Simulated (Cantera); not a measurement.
Cantera with NASA thermochemical tables; ideal gases at 1 bar, condensed phases pure. Values are per mole of reaction as written; species without (g) are pure solids or liquids, kept so even where they would boil at 1 bar.

SF4(g) + 2 KHF2 = 2 K + 2 HF(g) + SF6(g), with ΔH° = 860.1 kJ and ΔS° = 260.5 J/K at 300 K.

Q: How far is the shortcut ΔG° ≈ ΔH°(300 K) − T·ΔS°(300 K) from the full temperature-dependent value at 498, 598, 698, 798, 898, 998, 1098 K?

A: 
| T (K) | shortcut (kJ) | full (kJ) | difference (kJ) | difference in log10 K | condensed phases |
|---|---|---|---|---|---|
| 498 | 730.4 | 730.6 | -0.2 | 0.02 | KHF2(s), K(l) |
| 598 | 704.4 | 711.9 | -7.6 | 0.66 | KHF2(l), K(l) |
| 698 | 678.3 | 694.4 | -16.1 | 1.21 | KHF2(l), K(l) |
| 798 | 652.3 | 677.7 | -25.4 | 1.66 | KHF2(l), K(l) |
| 898 | 626.2 | 661.5 | -35.3 | 2.05 | KHF2(l), K(l) |
| 998 | 600.2 | 645.8 | -45.6 | 2.39 | KHF2(l), K(l) |
| 1098 | 574.1 | 630.6 | -56.4 | 2.68 | KHF2(l), K(l) |
The shortcut ignores heat capacities and the phase changes listed.
